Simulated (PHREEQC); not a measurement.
PHREEQC input (ion-association model, phreeqc.dat):

```
SOLUTION 1
  temp 25
  units mmol/kgw
  pH 7 charge
  S(6) 3.3
  Na 6.6
END
USE solution 1
INCREMENTAL_REACTIONS true
KINETICS 1
  Pyrite
    -m0 2.1
    -parms 1.3 0.67 0.5 -0.11
  -steps 200 117 185 294 464 740 1170 1850 2940 4640 7400 11700 18500 29400 46400 74000
  -cvode true
EQUILIBRIUM_PHASES 1
  Fe(OH)3(a) 0 0
  O2(g) -0.68 10
SELECTED_OUTPUT 1
  -reset false
  -pH true
  -pe true
  -ionic_strength true
  -water true
  -kinetic_reactants Pyrite
  -totals Fe Na S Fe(2) Fe(3) S(-2) S(6)
  -molalities H+ Na+ Fe+2 SO4-2 OH- O2 HSO4- S-2 HS- H2S
    NaOH NaSO4- FeOH+ Fe(OH)3- FeSO4 FeHSO4+ Fe(HS)2 Fe(HS)3- Fe+3 FeOH+2
    Fe(OH)2+ Fe(OH)3 Fe(OH)4- Fe(OH)2 Fe2(OH)2+4 Fe3(OH)4+5 FeSO4+ FeHSO4+2 Fe(SO4)2-
  -equilibrium_phases Fe(OH)3(a)
  -saturation_indices Pyrite
PRINT
  -reset false
END
```

Selected output (columns that matter, 9 of 16 rows; time (s) added in front):

```
time (s)	pH	mu	Fe	Na	S	m_H+	m_Na+	m_SO4-2	m_OH-	m_HSO4-	Fe(OH)3(a)	si_Pyrite	k_Pyrite	dk_Pyrite
200	5.0418	0.0097751	1.7528e-06	0.0066	0.0033069	9.936e-06	0.0065292	0.003234	1.2367e-09	2.1193e-06	1.7099e-06	-231.21	2.1	-3.4627e-06
502	4.686	0.0097967	4.145e-06	0.0066	0.0033159	2.2547e-05	0.0065291	0.0032402	5.4508e-10	4.8166e-06	3.8165e-06	-229.78	2.1	-2.7081e-06
1260	4.3385	0.009847	1.0252e-05	0.0066	0.0033366	5.0196e-05	0.0065289	0.0032545	2.4494e-10	1.0761e-05	8.0523e-06	-228.39	2.1	-6.2242e-06
3170	4.0103	0.0099652	2.7337e-05	0.0066	0.0033845	0.00010692	0.0065283	0.0032875	1.1511e-10	2.3109e-05	1.4887e-05	-227.07	2.1	-1.4416e-05
7960	3.7229	0.010234	7.8225e-05	0.0066	0.0034954	0.00020739	0.0065271	0.0033611	5.9473e-11	4.5628e-05	1.9484e-05	-225.91	2.0999	-3.3574e-05
12600	3.5997	0.010469	0.00013317	0.0066	0.003598	0.00027566	0.006526	0.0034249	4.4829e-11	6.1566e-05	1.5802e-05	-225.4	2.0999	-5.1261e-05
31700	3.3587	0.011291	0.00035007	0.0066	0.0040002	0.00048148	0.0065224	0.0036448	2.5829e-11	0.00011299	0	-224.5	2.0996	-0.00012174
79600	3.0886	0.012887	0.00082164	0.0066001	0.0049433	0.00090109	0.0065156	0.004072	1.3962e-11	0.00023084	0	-223.67	2.0992	-0.00028553
200000	2.806	0.016077	0.0019253	0.0066002	0.0071507	0.0017418	0.0065026	0.0049228	7.3724e-12	0.00051778	0	-222.88	2.0981	-0.00066868
```

Species that the database lacks are ignored.
